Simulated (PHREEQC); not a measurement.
1 g of hydrous ferric oxide (600 m²/g; 0.2 weak and 0.005 strong sites per Fe, Dzombak-Morel constants, diffuse double layer) in 1 kg of water with 0.1 mol/kgw of an inert sodium salt, at 25 °C; the pH is set by adding NaOH or the inert anion's acid. Oxygen alone is held at its pressure in air (log pO2 = -0.68). The system is closed to CO2. Precipitation was switched off in this run.

Base run: PHREEQC, ion-association model, wateq4f.dat. Each further column changes one thing. The table gives surface charge σ (C/m²).

```
pH     base  background salt from 0.1 to 0.01 mol/kgw  oxide from 1 to 5 g/kgw  0.00073 mol/kgw NaAsO2 added
---  ------  ----------------------------------------  -----------------------  ----------------------------
4     0.321                                     0.219                    0.322                         0.237
4.5   0.273                                     0.162                    0.274                             …
5     0.215                                     0.114                    0.216                             …
6     0.111                                     0.050                    0.112                         0.096
6.5   0.074                                     0.030                    0.074                         0.065
7     0.045                                     0.017                    0.045                         0.040
7.5   0.022                                     0.008                    0.022                             …
8     0.004                                     0.001                    0.004                         0.004
9    -0.034                                    -0.013                   -0.034                        -0.031
9.5  -0.060                                    -0.024                   -0.060                        -0.054
10   -0.094                                         …                   -0.094                        -0.082
```

What belongs in the gaps?


- 4.5, 0.00073 mol/kgw NaAsO2 added: 0.210
- 5, 0.00073 mol/kgw NaAsO2 added: 0.173
- 7.5, 0.00073 mol/kgw NaAsO2 added: 0.021
- 10, background salt from 0.1 to 0.01 mol/kgw: -0.041
